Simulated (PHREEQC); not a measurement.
PHREEQC input (ion-association model, phreeqc.dat):

```
SOLUTION 1
  temp 70
  units mmol/kgw
  pH 7 charge
  C(4) 41.8
  K 40
  Na 5.1
  Cl 1.5
END
```

Output (species under 1e-08 mol/kgw left out):

```
Initial solution 1.

-----------------------------Solution composition------------------------------

	Elements           Molality       Moles

	C(4)              4.180e-02   4.180e-02
	Cl                1.500e-03   1.500e-03
	K                 4.000e-02   4.000e-02
	Na                5.100e-03   5.100e-03

----------------------------Description of solution----------------------------

                                       pH  =   8.459      Charge balance
                                       pe  =   4.000
    Specific Conductance (µS/cm,  70°C)  = 10009
                        Density (g/cm³)  =   0.98055
                               Volume (L)  =   1.02421
                        Activity of water  =   0.999
                 Ionic strength (mol/kgw)  =   4.615e-02
                       Mass of water (kg)  =   1.000e+00
                 Total alkalinity (eq/kg)  =   4.360e-02
                       Total CO2 (mol/kg)  =   4.180e-02
                       Temperature (°C)  =  70.00
                  Electrical balance (eq)  =   1.838e-11
 Percent error, 100*(Cat-|An|)/(Cat+|An|)  =   0.00
                               Iterations  =   6
                                  Total H  = 1.110521e+02
                                  Total O  = 5.563145e+01

----------------------------Distribution of species----------------------------

                                               Log       Log       Log    mole V
   Species          Molality    Activity  Molality  Activity     Gamma  cm³/mol

   OH-             5.788e-05   4.643e-05    -4.237    -4.333    -0.096     -3.93
   H2O             5.551e+01   9.985e-01     1.744    -0.001     0.000     18.43
C(4)          4.180e-02
   HCO3-           3.955e-02   3.243e-02    -1.403    -1.489    -0.086     26.05
   CO3-2           1.538e-03   6.950e-04    -2.813    -3.158    -0.345     -6.48
   NaCO3-          4.312e-04   3.497e-04    -3.365    -3.456    -0.091      0.07
   CO2             2.271e-04   2.295e-04    -3.644    -3.639     0.005     36.77
   NaHCO3          5.438e-05   5.496e-05    -4.265    -4.260     0.005      1.80
Cl            1.500e-03
   Cl-             1.500e-03   1.208e-03    -2.824    -2.918    -0.094     18.02
K             4.000e-02
   K+              4.000e-02   3.214e-02    -1.398    -1.493    -0.095     10.05
Na            5.100e-03
   Na+             4.614e-03   3.761e-03    -2.336    -2.425    -0.089      0.17
   NaCO3-          4.312e-04   3.497e-04    -3.365    -3.456    -0.091      0.07
   NaHCO3          5.438e-05   5.496e-05    -4.265    -4.260     0.005      1.80

------------------------------Saturation indices-------------------------------

  Phase               SI** log IAP   log K(343 K,   1 atm)

  CO2(g)           -1.79     -3.64   -1.85  CO2
  H2(g)           -25.10    -28.24   -3.14  H2
  H2O(g)           -0.52     -0.00    0.51  H2O
  Halite           -6.94     -5.34    1.60  NaCl
  O2(g)           -20.20    -23.29   -3.09  O2
  Sylvite          -5.51     -4.41    1.10  KCl

**For a gas, SI = log10(fugacity). Fugacity = pressure * phi / 1 atm.
  For ideal gases, phi = 1.
```

No solid was allowed to form. Constants without temperature data keep their 25 °C values here. Rows of some solids may be left out of the saturation table. The pe isn't typed and stays at its default of 4, so the indices of metals, sulfur and redox gases mean little. Solids whose constants lack an enthalpy keep their 25 °C log K in the table.
